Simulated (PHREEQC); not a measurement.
Polishing slurry liquid (model solution)

Make-up at 25 °C: 0.018 mol/kgw HNO3, 4.2e-05 mol/kgw H4SiO4 and 0.315 mol/kgw KH2PO4. Closed to the air; pH follows from the charge balance.

Computed with PHREEQC (ion-association model, wateq4f.dat).

### Question
Give the saturation index SI = log(IAP/K) of SiO2(a) (SiO2), Quartz (SiO2), Chalcedony (SiO2), before anything precipitates. Which could form?

### Answer
SiO2(a) -1.62; Quartz -0.36; Chalcedony -0.78. All of them are undersaturated. (pH 3.23.)

H3PO4, which wateq4f.dat lacks, is added to it with the constant of phreeqc.dat.
